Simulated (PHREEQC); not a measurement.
Predominance of Cu at 40 °C: total Cu 0.0009 mol/kgw, in an inert sodium salt; pH is set by adding NaOH or an inert acid, and the ionic strength runs from 0.0045 to 0.45 mol/kgw over the map. No CO2 enters from the air. The second axis is pe, inside the stability field of water, with full redox equilibrium. The run lets Tenorite, CuMetal, Cuprite precipitate or redissolve, and no other solid.  Each point names the form that holds most of the Cu.

The numbers come from PHREEQC with the ion-association model, wateq4f.dat.

Which form predominates at each of these points? (1) pH 2, pe 12.5 (Eh 0.78 V); (2) pH 4, pe -1 (Eh -0.06 V); (3) pH 10, pe 3.5 (Eh 0.22 V); (4) pH 2, pe 9.5 (Eh 0.59 V); (5) pH 7, pe 2 (Eh 0.12 V); (6) pH 12, pe -10 (Eh -0.62 V); (7) pH 13, pe 2 (Eh 0.12 V).

(1) Cu+2; (2) CuMetal (solid); (3) Tenorite (solid); (4) Cu+2; (5) Cuprite (solid); (6) CuMetal (solid); (7) Tenorite (solid).

Phases and species missing from the database can't appear, and slow reactions may keep a real system off this map. Constants without temperature data keep their 25 °C values here.
